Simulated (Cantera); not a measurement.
Equilibrium for roasting and sulfation: FeS₂ + SO₂ + O₂ + H₂S

A closed system holds: 1 mol FeS₂, 2.2 mol SO₂, 6.2 mol O₂, 0.85 mol H₂S.

Cantera equilibrium calculation (NASA polynomials, part measured and part estimated; ideal gas, pure solids and liquids). Candidate condensed phases: Fe, FeO, Fe(OH)₂, Fe(OH)₃, FeS, FeSO₄, FeS₂, Fe₂O₃, Fe₂(SO₄)₃, Fe₃O₄, H₂O, H₂SO₄, S; 22 gas species. Rates play no part.

Stable condensed phases:

```
T in K \ P in Pa
            1000    3500   13000   45000  160000  560000 2000000
   1825        A       A       A       A       A       A       B
   1750        A       A       A       A       A       B       B
   1675        A       A       A       A       B       B       B
   1600        A       A       A       B       B       B       B
   1525        A       A       B       B       B       B       B
   1450        B       B       B       B       B       B       B
   1375        B       B       B       B       B       B       B
   1300        B       B       B       B       B       B       B
   1225        B       B       B       B       B       B       B
   1150        B       B       B       B       B       B       B
   1075        B       B       B       B       B       C       C
   1000        B       B       B       B       C       C       C
```

A: Fe₃O₄; B: Fe₂O₃; C: Fe₂(SO₄)₃.
